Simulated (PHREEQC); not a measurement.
H3PO4 is added in steps, without added water, to 1 kg of water holding 120 mmol/kgw CsOH, 0.034 mmol/kgw H4SiO4 and 0.15 mmol/kgw Na2CO3, at 25 °C. Oxygen is held at 0.21 atm. No CO2 enters from the air. Nothing may precipitate in this run.

Base run: PHREEQC, ion-association model, wateq4f.dat. Each further column changes one thing. The table gives CO2 (mol/kgw).

```json
[
 {"H3PO4 added (mol)": "0", "base": "3.16e-14", "diluted 2-fold with water": "6.90e-14", "Na2CO3 from 0.00015 to 0.00075 mol/kgw": "1.56e-13", "temperature from 25 to 35 °C": "1.00e-13", "solids may form": "3.16e-14"},
 {"H3PO4 added (mol)": "0.02625", "base": "2.13e-13", "diluted 2-fold with water": "4.60e-11", "Na2CO3 from 0.00015 to 0.00075 mol/kgw": "1.06e-12", "temperature from 25 to 35 °C": "6.28e-13", "solids may form": "2.13e-13"},
 {"H3PO4 added (mol)": "0.04375", "base": "5.99e-12", "diluted 2-fold with water": "2.00e-5", "Na2CO3 from 0.00015 to 0.00075 mol/kgw": "2.97e-11", "temperature from 25 to 35 °C": "1.10e-11", "solids may form": "5.99e-12"},
 {"H3PO4 added (mol)": "0.07", "base": "1.32e-5", "diluted 2-fold with water": "7.49e-5", "Na2CO3 from 0.00015 to 0.00075 mol/kgw": "6.32e-5", "temperature from 25 to 35 °C": "1.28e-5", "solids may form": "1.32e-5"},
 {"H3PO4 added (mol)": "0.09625", "base": "6.26e-5", "diluted 2-fold with water": "7.49e-5", "Na2CO3 from 0.00015 to 0.00075 mol/kgw": "0.000305", "temperature from 25 to 35 °C": "6.14e-5", "solids may form": "6.26e-5"},
 {"H3PO4 added (mol)": "0.1138", "base": "0.000119", "diluted 2-fold with water": "7.49e-5", "Na2CO3 from 0.00015 to 0.00075 mol/kgw": "0.000574", "temperature from 25 to 35 °C": "0.000118", "solids may form": "0.000119"},
 {"H3PO4 added (mol)": "0.14", "base": "0.000150", "diluted 2-fold with water": "7.49e-5", "Na2CO3 from 0.00015 to 0.00075 mol/kgw": "0.000748", "temperature from 25 to 35 °C": "0.000150", "solids may form": "0.000150"}
]
```

H3PO4, which wateq4f.dat lacks, is added to it with the constant of phreeqc.dat. Solids allowed in the column 'solids may form': Quartz, Nahcolite, Natron.
